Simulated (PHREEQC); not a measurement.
## Metal-bearing waste water: speciation

Solution (25 °C): 0.97 mmol/kgw Al2(SO4)3, 3 mmol/kgw MgSO4, 0.045 mmol/kgw NaF and 72 mmol/kgw Na2SO4. Closed to the air; pH follows from the charge balance.

The numbers come from PHREEQC with the ion-association model, phreeqc.dat.

Task: Give the saturation index SI = log(IAP/K) of Al(OH)3(a) (Al(OH)3), Gibbsite (Al(OH)3), before anything precipitates. Which could form?

Result: Al(OH)3(a) -1.06; Gibbsite +1.63. Supersaturated: Gibbsite. (pH 4.87.)

Fluoro complexes past AlF4- and FeF3 are missing from the database.

A positive SI says that a solid can form, not how fast.
